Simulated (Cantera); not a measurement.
**Stirred combustor or abatement burner**

A perfectly stirred reactor is fed with 6.18 % C2H4, 10.3 % O2, 83.5 % N2, at 0.370 bar; it is adiabatic with a 348 K inlet, and is followed from long to short residence time, starting on the burning branch (τ in s: 0.11, 0.055, 0.027, 0.013, 0.0063, 0.0031, 0.0015, 0.00072, 0.00035, 0.00017, 8.2e-05, 4e-05).

Computed with Cantera and GRI-Mech 3.0 (53 species, 325 reactions). GRI-Mech 3.0 was tuned for natural gas; its chemistry of ethylene as a main component is partial and can be far from experiment.

```csv
τ (s),T (K),x C2H4,x O2,x O,x CH2,x H2,x CO,x HCN
0.11,1420,0.000919,0.00246,8.50e-7,1.04e-6,0.0380,0.0670,8.67e-6
0.055,1403,0.00139,0.00368,1.69e-6,1.62e-6,0.0376,0.0702,7.63e-6
0.027,1376,0.00231,0.00583,3.38e-6,2.22e-6,0.0371,0.0740,4.92e-6
0.013,1320,0.00481,0.0110,6.32e-6,2.03e-6,0.0352,0.0771,1.26e-6
0.0063,348,0.0618,0.103,<1e-12,<1e-12,<1e-12,<1e-12,<1e-12
0.0031,348,0.0618,0.103,<1e-12,<1e-12,<1e-12,<1e-12,<1e-12
0.0015,348,0.0618,0.103,<1e-12,<1e-12,<1e-12,<1e-12,<1e-12
0.00072,348,0.0618,0.103,<1e-12,<1e-12,<1e-12,<1e-12,<1e-12
0.00035,348,0.0618,0.103,<1e-12,<1e-12,<1e-12,<1e-12,<1e-12
0.00017,348,0.0618,0.103,<1e-12,<1e-12,<1e-12,<1e-12,<1e-12
8.2e-5,348,0.0618,0.103,<1e-12,<1e-12,<1e-12,<1e-12,<1e-12
4.0e-5,348,0.0618,0.103,<1e-12,<1e-12,<1e-12,<1e-12,<1e-12
```
x: mole fraction; the columns are a selection and need not sum to one.
